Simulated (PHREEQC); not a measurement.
0.1 mol of Basaluminite (Al4(OH)10SO4) is brought to equilibrium with 1 kg of water, with rising amounts of BaCl2, at 25 °C. Oxygen alone is held at its pressure in air (log pO2 = -0.68). The system is closed to CO2. Names ending in (a), (am) or -a are amorphous solids. Only these solids could form: Basaluminite, Barite, Al(OH)3(a).

All values are PHREEQC results (ion-association model, wateq4f.dat), not measurements.

```json
[
 {"BaCl2 added (mol)": "0", "pH": "6.21", "dissolved Al (mol/kgw)": "2.19e-6", "dissolved S (mol/kgw)": "5.47e-7", "Al(OH)3(a) (mol)": "0", "Barite (mol)": "0", "SO4-2 (mol/kgw)": "5.47e-7"},
 {"BaCl2 added (mol)": "0.0167", "pH": "6.17", "dissolved Al (mol/kgw)": "6.62e-6", "dissolved S (mol/kgw)": "8.30e-8", "Al(OH)3(a) (mol)": "0", "Barite (mol)": "1.57e-6", "SO4-2 (mol/kgw)": "3.00e-8"},
 {"BaCl2 added (mol)": "0.025", "pH": "6.17", "dissolved Al (mol/kgw)": "7.36e-6", "dissolved S (mol/kgw)": "7.82e-8", "Al(OH)3(a) (mol)": "0", "Barite (mol)": "1.76e-6", "SO4-2 (mol/kgw)": "2.54e-8"},
 {"BaCl2 added (mol)": "0.0333", "pH": "6.17", "dissolved Al (mol/kgw)": "7.95e-6", "dissolved S (mol/kgw)": "7.54e-8", "Al(OH)3(a) (mol)": "0", "Barite (mol)": "1.91e-6", "SO4-2 (mol/kgw)": "2.29e-8"},
 {"BaCl2 added (mol)": "0.05", "pH": "6.16", "dissolved Al (mol/kgw)": "8.83e-6", "dissolved S (mol/kgw)": "7.19e-8", "Al(OH)3(a) (mol)": "1.02e-6", "Barite (mol)": "2.39e-6", "SO4-2 (mol/kgw)": "2.01e-8"},
 {"BaCl2 added (mol)": "0.0667", "pH": "6.12", "dissolved Al (mol/kgw)": "9.58e-6", "dissolved S (mol/kgw)": "6.97e-8", "Al(OH)3(a) (mol)": "3.54e-6", "Barite (mol)": "3.21e-6", "SO4-2 (mol/kgw)": "1.84e-8"},
 {"BaCl2 added (mol)": "0.075", "pH": "6.10", "dissolved Al (mol/kgw)": "9.94e-6", "dissolved S (mol/kgw)": "6.88e-8", "Al(OH)3(a) (mol)": "4.70e-6", "Barite (mol)": "3.59e-6", "SO4-2 (mol/kgw)": "1.78e-8"},
 {"BaCl2 added (mol)": "0.0833", "pH": "6.09", "dissolved Al (mol/kgw)": "1.03e-5", "dissolved S (mol/kgw)": "6.80e-8", "Al(OH)3(a) (mol)": "5.82e-6", "Barite (mol)": "3.96e-6", "SO4-2 (mol/kgw)": "1.73e-8"},
 {"BaCl2 added (mol)": "0.1", "pH": "6.06", "dissolved Al (mol/kgw)": "1.10e-5", "dissolved S (mol/kgw)": "6.66e-8", "Al(OH)3(a) (mol)": "7.96e-6", "Barite (mol)": "4.67e-6", "SO4-2 (mol/kgw)": "1.65e-8"}
]
```

Barite from BaCl2 added = 0.00833 mol (pH 6.17); Al(OH)3(a) from BaCl2 added = 0.05 mol (pH 6.16).
